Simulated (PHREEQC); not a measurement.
**Hard or scaling water: an equilibrium model**

Dissolve 0.075 mol MgCl2, 0.02 mol Na2SO4 and 0.00027 mol KCl per kg of water at 85 °C. It is in equilibrium with CO2 at log p = 0 (atm). Otherwise closed; pH follows from the charge balance.

Computed with PHREEQC (ion-association model, wateq4f.dat).

**Question.** Give the saturation index SI = log(IAP/K) of Nahcolite (NaHCO3), Epsomite (MgSO4:7H2O), Magnesite (MgCO3), Halite (NaCl), before anything precipitates. Which could form?

**Answer.** Nahcolite -5.59; Epsomite -2.95; Magnesite -3.09; Halite -4.24. All of them are undersaturated. (pH 4.15.)

Constants without temperature data keep their 25 °C values here.
